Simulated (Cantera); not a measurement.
An isothermal, constant-pressure homogeneous reactor starts with C2H6 : O2 : N2 = 0.011 : 0.0041 : 1 (molar parts), equivalence ratio 9.4, at 1350 K and 7500 Torr.

Computed with Cantera and GRI-Mech 3.0 (53 species, 325 reactions). GRI-Mech 3.0 stops at C3 and has no aromatics, soot or wall deposition, so with more carbon than oxygen in the feed, carbon stays in small species such as C2H2 where larger ones or solid carbon would form.

x: mole fraction; the columns are a selection and need not sum to one.

```json
[
 {"t (s)": "5.00e-6", "x C2H6": "0.0108", "x O2": "0.00404", "x HCN": "<1e-12", "x OH": "2.69e-9", "x NO": "<1e-12"},
 {"t (s)": "1.60e-5", "x C2H6": "0.0108", "x O2": "0.00404", "x HCN": "<1e-12", "x OH": "2.76e-8", "x NO": "<1e-12"},
 {"t (s)": "5.13e-5", "x C2H6": "0.0104", "x O2": "0.00400", "x HCN": "9.23e-12", "x OH": "1.70e-7", "x NO": "4.91e-12"},
 {"t (s)": "0.000164", "x C2H6": "0.00824", "x O2": "0.00376", "x HCN": "1.26e-10", "x OH": "2.91e-7", "x NO": "6.53e-11"},
 {"t (s)": "0.000527", "x C2H6": "0.00264", "x O2": "0.00243", "x HCN": "2.05e-9", "x OH": "4.21e-7", "x NO": "8.35e-10"},
 {"t (s)": "0.00169", "x C2H6": "0.000217", "x O2": "0.000542", "x HCN": "1.19e-8", "x OH": "4.68e-8", "x NO": "…"},
 {"t (s)": "0.00541", "x C2H6": "4.24e-5", "x O2": "0.000130", "x HCN": "1.47e-8", "x OH": "5.41e-9", "x NO": "…"},
 {"t (s)": "0.0173", "x C2H6": "1.52e-5", "x O2": "3.02e-5", "x HCN": "1.53e-8", "x OH": "1.38e-9", "x NO": "…"},
 {"t (s)": "0.0555", "x C2H6": "6.74e-6", "x O2": "5.16e-6", "x HCN": "1.55e-8", "x OH": "5.70e-10", "x NO": "1.00e-9"},
 {"t (s)": "0.178", "x C2H6": "4.24e-6", "x O2": "2.24e-7", "x HCN": "1.55e-8", "x OH": "4.07e-10", "x NO": "6.83e-10"},
 {"t (s)": "0.570", "x C2H6": "3.86e-6", "x O2": "4.55e-11", "x HCN": "1.55e-8", "x OH": "3.82e-10", "x NO": "2.27e-10"},
 {"t (s)": "1.82", "x C2H6": "3.69e-6", "x O2": "<1e-12", "x HCN": "1.55e-8", "x OH": "3.52e-10", "x NO": "8.64e-12"},
 {"t (s)": "5.85", "x C2H6": "3.51e-6", "x O2": "<1e-12", "x HCN": "1.56e-8", "x OH": "3.05e-10", "x NO": "<1e-12"},
 {"t (s)": "18.7", "x C2H6": "3.55e-6", "x O2": "<1e-12", "x HCN": "1.58e-8", "x OH": "2.62e-10", "x NO": "<1e-12"},
 {"t (s)": "60.0", "x C2H6": "3.61e-6", "x O2": "<1e-12", "x HCN": "1.62e-8", "x OH": "2.27e-10", "x NO": "<1e-12"}
]
```

Task: Complete the blanks.

Result: 
- 0.00169, x NO: 2.23e-9
- 0.00541, x NO: 1.58e-9
- 0.0173, x NO: 1.22e-9
